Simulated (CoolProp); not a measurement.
The fluid at 298.15 K and 3.45 MPa flows at 1.3 m/s in a round tube of 1 mm bore and 0.25 µm roughness, fully developed (64/Re and Nu = 3.66 if laminar; Colebrook and Gnielinski if turbulent). The same conditions are run with several fluids, on thermodynamics alone (safety and materials aside).

Model: reference Helmholtz-energy equation of state of each fluid (R236FA: Pan 2012; R1234ze(E): Thol 2016; R1234yf: Lemmon 2022; o-xylene: Zhou 2012), in CoolProp.

| fluid | Reynolds number | Darcy friction factor | pressure drop (Pa/m) | heat-transfer coefficient (W/(m² K)) | mass flow (kg/h) |
|---|---|---|---|---|---|
| R236FA | 5890 | 0.0360 | 41800 | 3110 | 5.05 |
| R1234ze(E) | 7680 | 0.0335 | 33300 | … | … |
| R1234yf | 9250 | … | … | 3580 | 4.08 |
| o-xylene | 1470 | 0.0437 | 32400 | 482 | … |

Problem. Fill in the missing entries.

Solution. 
- R1234ze(E), heat-transfer coefficient (W/(m² K)): 3630
- R1234ze(E), mass flow (kg/h): 4.33
- R1234yf, Darcy friction factor: 0.0319
- R1234yf, pressure drop (Pa/m): 29900
- o-xylene, mass flow (kg/h): 3.23

Transport values come from each fluid's own correlations; those of R236FA, R1234ze(E), R1234yf are estimates that may be off by 10 % or more.
